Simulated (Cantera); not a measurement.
A perfectly stirred reactor is fed with C2H6 : O2 : N2 = 1 : 2.06 : 5.76 (molar parts), equivalence ratio 1.7, at 500000 Pa; it is adiabatic with a 325 K inlet, and is followed from long to short residence time, starting on the burning branch (τ in s: 0.27, 0.071, 0.019, 0.005, 0.0013, 0.00035, 9.4e-05, 2.5e-05, 6.6e-06).

Cantera simulation using GRI-Mech 3.0 (53 species, 325 reactions); the numbers are that mechanism's predictions, not measurements.

Task: Predict: blow-out, bracketed by the residence times tried; x(C2H6) at τ = 0.270 s; x(O2) at τ = 0.270 s; x(H2) at τ = 0.270 s; x(CH2CO) at τ = 0.270 s; x(CH2O) at τ = 0.270 s; x(C2H6) at τ = 1.30 ms; x(O2) at τ = 1.30 ms; x(H2) at τ = 1.30 ms; x(CH2CO) at τ = 1.30 ms; x(CH2O) at τ = 1.30 ms.

Result: blow-out, bracketed by the residence times tried: burning at 94.0 µs, out at 25.0 µs
x(C2H6) at τ = 0.270 s: 2.29e-7
x(O2) at τ = 0.270 s: 2.01e-5
x(H2) at τ = 0.270 s: 0.120
x(CH2CO) at τ = 0.270 s: 6.31e-7
x(CH2O) at τ = 0.270 s: 6.67e-7
x(C2H6) at τ = 1.30 ms: 4.53e-5
x(O2) at τ = 1.30 ms: 0.00218
x(H2) at τ = 1.30 ms: 0.0902
x(CH2CO) at τ = 1.30 ms: 7.64e-5
x(CH2O) at τ = 1.30 ms: 3.43e-5
